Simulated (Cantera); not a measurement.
An isothermal, constant-pressure homogeneous reactor starts with 2.78 % C2H6, 1.25 % O2, 96.0 % N2, at 1498 K and 750 Torr.

Cantera simulation using GRI-Mech 3.0 (53 species, 325 reactions); the numbers are that mechanism's predictions, not measurements. GRI-Mech 3.0 stops at C3 and has no aromatics, soot or wall deposition, so with more carbon than oxygen in the feed, carbon stays in small species such as C2H2 where larger ones or solid carbon would form.

One state of this run: x C2H6 = 1.50e-6; x O2 = 9.65e-9; x HCO = 7.43e-11; x OH = 1.90e-8; x CO = 0.0135; x NO = 1.15e-8; x CH4 = 0.00559. x: mole fraction; the columns are a selection and need not sum to one.

Question: Which value of t (s) does it belong to?
A) 0.00216
B) 0.464
C) 0.0129
D) 2.78

Answer: B, 0.464
